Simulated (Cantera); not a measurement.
Mixture: C₂H₄ : O₂ : N₂ = 1 : 2.14 : 8.06 (molar parts), equivalence ratio 1.4, at 3300000 Pa, adiabatic and at constant volume. Ignition delay is the time to a rise of 400 K.

Model: GRI-Mech 3.0 (53 species, 325 reactions), integrated in Cantera. GRI-Mech 3.0 was tuned for natural gas; its chemistry of ethylene as a main component is partial and can be far from experiment. The pressure lies above the range GRI-Mech 3.0 was tuned for (to about 10 atm).

**Question.** What does this change do: pressure from 3300000 Pa to 2300000 Pa?

**Answer.** 
| quantity | before | after |
|---|---|---|
| delay at 1150 K | 2.23 ms | 2.67 ms |
| delay at 1300 K | 0.123 ms | 0.116 ms |
| delay at 1450 K | 8.55 µs | 7.86 µs |
| delay at 1600 K | 1.41 µs | 1.61 µs |
| delay at 1750 K | 0.574 µs | 0.734 µs |
| apparent activation energy between 1675 and 1825 K | 120 kJ/mol | 100 kJ/mol |
